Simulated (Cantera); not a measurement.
Cantera with NASA thermochemical tables; ideal gases at 1 bar, condensed phases pure. Values are per mole of reaction as written; species without (g) are pure solids or liquids, kept so even where they would boil at 1 bar. NbO: taken at fixed stoichiometry.

### Question
Between 600 and 1600 K, where is each reaction favourable under standard conditions?
- 3 H₂O(g) + N₂(g) + 2 NbO ⇌ 2 NH₃(g) + Nb₂O₅
- 7 NbO + N₂O(g) + 3 H₂O₂(g) ⇌ 7 NbO₂(g) + 2 NH₃(g)

### Answer
- 3 H₂O(g) + N₂(g) + 2 NbO ⇌ 2 NH₃(g) + Nb₂O₅: ΔG° is -230 kJ at 600 K and 80 kJ at 1600 K; it changes sign between 1300 and 1400 K. ΔH° is -399 kJ and ΔS° -299 J/K at 1600 K.
- 7 NbO + N₂O(g) + 3 H₂O₂(g) ⇌ 7 NbO₂(g) + 2 NH₃(g): ΔG° is 1152 kJ at 600 K and 212 kJ at 1600 K; it stays positive (K < 1). ΔH° is 1642 kJ and ΔS° 894 J/K at 1600 K.
